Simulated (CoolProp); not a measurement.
The fluid at 293.15 K and 0.803 MPa flows at 0.12 m/s in a round tube of 6 mm bore and 15 µm roughness, fully developed (64/Re and Nu = 3.66 if laminar; Colebrook and Gnielinski if turbulent). The same conditions are run with several fluids, on thermodynamics alone (safety and materials aside).

Computed with CoolProp (reference Helmholtz-energy equation of state of each fluid (propylene: Lemmon 2013; CHF3 (R23): Penoncello 2003; R13: Platzer 1990; ethane: Bücker 2006)). The equations of Platzer and Polt are older, rougher fits.

Q: Rank propylene, CHF3 (R23), R13, ethane by Reynolds number, highest first.

A: R13 (1890), propylene (1350), CHF3 (R23) (1210), ethane (813)

| fluid | Darcy friction factor | pressure drop (Pa/m) | heat-transfer coefficient (W/(m² K)) | mass flow (kg/h) |
|---|---|---|---|---|
| propylene | 0.0473 | 0.909 | 10.6 | 0.196 |
| CHF3 (R23) | 0.0530 | 1.57 | 8.76 | 0.302 |
| R13 | 0.0338 | 1.52 | 7.58 | 0.458 |
| ethane | 0.0787 | 1.00 | 12.9 | 0.130 |

Transport values come from each fluid's own correlations; those of propylene, R13 are estimates that may be off by 10 % or more.
